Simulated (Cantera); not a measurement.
A closed system holds: 1 mol SiC, 2.9 mol CO2, 17 mol N2, at 133 Pa.

Equilibrium computed with Cantera from the NASA thermochemical tables; the gas is ideal and each condensed phase is pure. Candidate condensed phases: C, Si, SiC, SiO2, Si2N2O, Si3N4; 34 gas species. N2 is the only nitrogen source here; it is nearly inert below about 1500 K, so the nitride shown seldom forms there in practice. Mutual solubility and eutectic melting of coexisting phases are not modelled. The tables hold silica as quartz up to 1696 K and as liquid above; real silica turns to tridymite and cristobalite and melts near 1996 K. The numbers say what is thermodynamically allowed, not how fast it happens.

Question: Which condensed phases are stable at each of these points (T (K)): 923, 998, 1073, 1148, 1223, 1298, 1373, 1448?

Answer: 
| T (K) | condensed phases | Si condensed (%) |
|---|---|---|
| 923 | C(graphite) + SiO2(β-quartz) | 100.0 |
| 998 | C(graphite) + SiO2(β-quartz) | 100.0 |
| 1073 | C(graphite) + SiO2(β-quartz) | 100.0 |
| 1148 | SiO2(β-quartz) + Si2N2O(s) | 100.0 |
| 1223 | SiO2(β-quartz) + Si2N2O(s) | 100.0 |
| 1298 | SiO2(β-quartz) + Si2N2O(s) | 99.9 |
| 1373 | SiO2(β-quartz) + Si2N2O(s) | 99.2 |
| 1448 | SiO2(β-quartz) + Si2N2O(s) | 92.0 |

From 923 K to 1073 K the condensed part is C(graphite) + SiO2(β-quartz). From 1148 K to 1448 K the condensed part is SiO2(β-quartz) + Si2N2O(s).
